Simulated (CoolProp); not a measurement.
The fluid at 302.3 K and 7.44 MPa is throttled through a valve to 2.66 MPa with no heat exchange. The same conditions are run with several fluids, on thermodynamics alone (safety and materials aside).

The numbers come from the reference Helmholtz-energy equation of state of each fluid (R245fa: Akasaka 2015; R1233zd(E): Akasaka 2022; R1123: Akasaka 2020; ethane: Bücker 2006; R1336mzz(Z): McLinden 2020) in CoolProp.

```json
[
 {"fluid": "R245fa", "temperature change (K)": "+1.1", "final phase": "liquid", "final density (kg/m³)": "1330"},
 {"fluid": "R1233zd(E)", "temperature change (K)": "+1.4", "final phase": "liquid", "final density (kg/m³)": "1260"},
 {"fluid": "R1123", "temperature change (K)": "-1.9", "final phase": "liquid", "final density (kg/m³)": "991"},
 {"fluid": "ethane", "temperature change (K)": "-24.6", "final phase": "two-phase, vapour fraction 0.274", "final density (kg/m³)": "141"},
 {"fluid": "R1336mzz(Z)", "temperature change (K)": "+1.3", "final phase": "liquid", "final density (kg/m³)": "1360"}
]
```
